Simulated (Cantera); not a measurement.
A perfectly stirred reactor is fed with C2H6 : O2 : N2 = 0.029 : 0.021 : 1 (molar parts), equivalence ratio 4.8, at 5.00 bar; it is held at 1125 K, and followed from long to short residence time.

Cantera simulation using GRI-Mech 3.0 (53 species, 325 reactions); the numbers are that mechanism's predictions, not measurements. GRI-Mech 3.0 stops at C3 and has no aromatics, soot or wall deposition, so with more carbon than oxygen in the feed, carbon stays in small species such as C2H2 where larger ones or solid carbon would form. The temperature is held fixed by assumption; the heat of reaction is taken as removed at once.

Q: What does this change do: temperature 1125 to 1400 K?

A: 
```json
[
 {"quantity": "x(C2H6) at τ = 8.20 s", "before": "0.000614", "after": "2.01e-5"},
 {"quantity": "x(O2) at τ = 8.20 s", "before": "0.000147", "after": "6.86e-5"},
 {"quantity": "x(O) at τ = 8.20 s", "before": "2.19e-10", "after": "1.44e-10"},
 {"quantity": "x(HO2) at τ = 8.20 s", "before": "1.12e-7", "after": "8.54e-9"},
 {"quantity": "x(NO2) at τ = 8.20 s", "before": "<1e-12", "after": "<1e-12"},
 {"quantity": "x(C2H6) at τ = 30.0 ms", "before": "0.00515", "after": "0.000474"},
 {"quantity": "x(O2) at τ = 30.0 ms", "before": "0.00273", "after": "0.00127"},
 {"quantity": "x(O) at τ = 30.0 ms", "before": "1.93e-8", "after": "3.04e-8"},
 {"quantity": "x(HO2) at τ = 30.0 ms", "before": "1.40e-5", "after": "8.78e-7"},
 {"quantity": "x(NO2) at τ = 30.0 ms", "before": "8.41e-12", "after": "6.07e-12"}
]
```
